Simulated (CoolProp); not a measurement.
A single-stage vapour-compression cycle with the fluid: evaporating at 244.15 K (dew point), condensing at 267.15 K (bubble point), superheat 5 K, subcooling 5 K, compressor efficiency 0.85, no pressure losses. The same conditions are run with several fluids, on thermodynamics alone (safety and materials aside).

Computed with CoolProp (reference Helmholtz-energy equation of state of each fluid (R13: Platzer 1990; carbonyl sulfide: Lemmon 2006; R410A: Lemmon 2003; R142b: Lemmon 2006; R1234yf: Lemmon 2022; ethylene: Smukala 2000)). The equations of Platzer and Polt are older, rougher fits. Blends and air are pseudo-pure fits.

```csv
fluid,cooling COP,pressure ratio,discharge temperature (K),refrigerating effect (kJ/kg),volumetric capacity (kJ/m³)
R13,7.75,1.94,281.3,102,5350
carbonyl sulfide,8.35,2.20,[?],275,2060
R410A,8.29,2.35,[?],231,[?]
R142b,8.59,[?],[?],216,449
R1234yf,8.50,2.48,275.7,[?],965
ethylene,6.88,[?],[?],277,9870
```

**Question.** Some entries are withheld; supply them.

**Answer.** 
- carbonyl sulfide, discharge temperature (K): 301.9
- R410A, discharge temperature (K): 290.5
- R410A, volumetric capacity (kJ/m³): 2460
- R142b, pressure ratio: 2.74
- R142b, discharge temperature (K): 283.5
- R1234yf, refrigerating effect (kJ/kg): 162
- ethylene, pressure ratio: 1.79
- ethylene, discharge temperature (K): 290.1
